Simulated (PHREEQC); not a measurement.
PHREEQC input (ion-association model, phreeqc.dat):

```
SOLUTION 1
  temp 20
  units mmol/kgw
  pH 7 charge
  F 3.12
  N(-3) 0.92
END
```

Output (species under 1e-10 mol/kgw left out):

```
Initial solution 1.

-----------------------------Solution composition------------------------------

	Elements           Molality       Moles

	F                 3.120e-03   3.120e-03
	N(-3)             9.200e-04   9.200e-04

----------------------------Description of solution----------------------------

                                       pH  =   3.162      Charge balance
                                       pe  =   4.000
    Specific Conductance (µS/cm,  20°C)  = 352
                        Density (g/cm³)  =   0.99825
                               Volume (L)  =   1.00183
                        Activity of water  =   1.000
                 Ionic strength (mol/kgw)  =   1.639e-03
                       Mass of water (kg)  =   1.000e+00
                 Total alkalinity (eq/kg)  =  -2.200e-03
                       Temperature (°C)  =  20.00
                  Electrical balance (eq)  =  -2.898e-16
 Percent error, 100*(Cat-|An|)/(Cat+|An|)  =  -0.00
                               Iterations  =   7
                                  Total H  = 1.110183e+02
                                  Total O  = 5.550622e+01

----------------------------Distribution of species----------------------------

                                               Log       Log       Log    mole V
   Species          Molality    Activity  Molality  Activity     Gamma  cm³/mol

   H+              7.187e-04   6.891e-04    -3.143    -3.162    -0.018      0.00
   H2O             5.551e+01   9.999e-01     1.744    -0.000     0.000     18.05
F             3.120e-03
   F-              1.630e-03   1.558e-03    -2.788    -2.807    -0.020     -1.38
   HF              1.472e-03   1.473e-03    -2.832    -2.832     0.000     12.26
   HF2-            8.831e-06   8.445e-06    -5.054    -5.073    -0.019     21.82
N(-3)         9.200e-04
   NH4+            9.200e-04   8.790e-04    -3.036    -3.056    -0.020     17.80
   NH3             5.072e-10   5.074e-10    -9.295    -9.295     0.000     24.19

------------------------------Saturation indices-------------------------------

  Phase               SI** log IAP   log K(293 K,   1 atm)

  H2(g)           -14.36    -17.45   -3.09  H2
  H2O(g)           -1.63     -0.00    1.63  H2O
  NH3(g)          -11.20     -9.29    1.90  NH3
  O2(g)           -56.26    -59.12   -2.85  O2

**For a gas, SI = log10(fugacity). Fugacity = pressure * phi / 1 atm.
  For ideal gases, phi = 1.
```

No solid was allowed to form. Rows of some solids may be left out of the saturation table. The pe isn't typed and stays at its default of 4, so the indices of metals, sulfur and redox gases mean little.
